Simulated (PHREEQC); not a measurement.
PHREEQC input (ion-association model, phreeqc.dat):

```
SOLUTION 1
  temp 20
  units mol/kgw
  pH 7 charge
  S(6) 0.1131
  Cl 0.018
  Li 0.018
  Mn(2) 0.0031
  C(4) 1 CO2(g) -3.4
END
```

Output:

```
Initial solution 1.

-----------------------------Solution composition------------------------------

	Elements           Molality       Moles

	C(4)              1.496e-05   1.496e-05  Equilibrium with CO2(g)
	Cl                1.800e-02   1.800e-02
	Li                1.800e-02   1.800e-02
	Mn(2)             3.100e-03   3.100e-03
	S(6)              1.131e-01   1.131e-01

----------------------------Description of solution----------------------------

                                       pH  =   0.976      Charge balance
                                       pe  =   4.000
    Specific Conductance (µS/cm,  20°C)  = 39473
                        Density (g/cm³)  =   1.00598
                               Volume (L)  =   1.00600
                        Activity of water  =   0.995
                 Ionic strength (mol/kgw)  =   1.793e-01
                       Mass of water (kg)  =   1.000e+00
                 Total alkalinity (eq/kg)  =  -2.200e-01
                       Total CO2 (mol/kg)  =   1.496e-05
                       Temperature (°C)  =  20.00
                  Electrical balance (eq)  =   2.787e-14
 Percent error, 100*(Cat-|An|)/(Cat+|An|)  =   0.00
                               Iterations  =  17
                                  Total H  = 1.112324e+02
                                  Total O  = 5.595865e+01

----------------------------Distribution of species----------------------------

                                               Log       Log       Log    mole V
   Species          Molality    Activity  Molality  Activity     Gamma  cm³/mol

   H+              1.317e-01   1.058e-01    -0.880    -0.976    -0.095      0.00
   OH-             8.975e-14   6.440e-14   -13.047   -13.191    -0.144     -3.78
   H2O             5.551e+01   9.952e-01     1.744    -0.002     0.000     18.05
C(4)          1.496e-05
   CO2             1.496e-05   1.559e-05    -4.825    -4.807     0.018     34.19
   HCO3-           8.071e-11   6.088e-11   -10.093   -10.215    -0.122     25.07
   MnHCO3+         5.464e-12   4.084e-12   -11.262   -11.389    -0.126     (0)
   (CO2)2          3.613e-12   3.765e-12   -11.442   -11.424     0.018     68.37
   MnCO3           1.391e-18   1.449e-18   -17.857   -17.839     0.018     (0)
   CO3-2           7.485e-20   2.424e-20   -19.126   -19.615    -0.490     -4.19
Cl            1.800e-02
   Cl-             1.795e-02   1.302e-02    -1.746    -1.885    -0.139     18.26
   MnCl+           5.341e-05   3.992e-05    -4.272    -4.399    -0.126     -4.24
   MnCl2           2.177e-07   2.269e-07    -6.662    -6.644     0.018     92.48
   MnCl3-          1.089e-09   8.136e-10    -8.963    -9.090    -0.126     44.30
H(0)          1.599e-13
   H2              7.997e-14   8.334e-14   -13.097   -13.079     0.018     28.61
Li            1.800e-02
   Li+             1.744e-02   1.333e-02    -1.758    -1.875    -0.117     -0.92
   LiSO4-          5.597e-04   4.183e-04    -3.252    -3.379    -0.126     (0)
Mn(2)         3.100e-03
   Mn+2            2.208e-03   7.527e-04    -2.656    -3.123    -0.467    -17.75
   MnSO4           8.382e-04   8.735e-04    -3.077    -3.059     0.018     24.92
   MnCl+           5.341e-05   3.992e-05    -4.272    -4.399    -0.126     -4.24
   MnCl2           2.177e-07   2.269e-07    -6.662    -6.644     0.018     92.48
   MnCl3-          1.089e-09   8.136e-10    -8.963    -9.090    -0.126     44.30
   MnHCO3+         5.464e-12   4.084e-12   -11.262   -11.389    -0.126     (0)
   MnOH+           1.609e-13   1.202e-13   -12.794   -12.920    -0.126     (0)
   MnCO3           1.391e-18   1.449e-18   -17.857   -17.839     0.018     (0)
   Mn(OH)3-        1.329e-35   9.932e-36   -34.877   -35.003    -0.126     (0)
O(0)          0.000e+00
   O2              0.000e+00   0.000e+00   -67.885   -67.867     0.018     29.98
S(6)          1.131e-01
   HSO4-           8.828e-02   6.647e-02    -1.054    -1.177    -0.123     40.25
   SO4-2           2.342e-02   7.191e-03    -1.630    -2.143    -0.513     15.21
   MnSO4           8.382e-04   8.735e-04    -3.077    -3.059     0.018     24.92
   LiSO4-          5.597e-04   4.183e-04    -3.252    -3.379    -0.126     (0)

------------------------------Saturation indices-------------------------------

  Phase               SI** log IAP   log K(293 K,   1 atm)

  CO2(g)           -3.40     -4.81   -1.41  CO2	 Pressure   0.0 atm, phi 1.000
  H2(g)            -9.99    -13.08   -3.09  H2
  H2O(g)           -1.64     -0.00    1.63  H2O
  Hausmannite     -55.86      6.43   62.29  Mn3O4
  Manganite       -21.54      3.80   25.34  MnOOH
  O2(g)           -65.01    -67.87   -2.85  O2
  Pyrochroite     -16.38     -1.18   15.20  Mn(OH)2
  Pyrolusite      -33.42      8.77   42.19  MnO2:H2O
  Rhodochrosite   -11.63    -22.74  -11.11  MnCO3

**For a gas, SI = log10(fugacity). Fugacity = pressure * phi / 1 atm.
  For ideal gases, phi = 1.
```

No solid was allowed to form. Rows of some solids may be left out of the saturation table. The pe isn't typed and stays at its default of 4, so the indices of metals, sulfur and redox gases mean little.
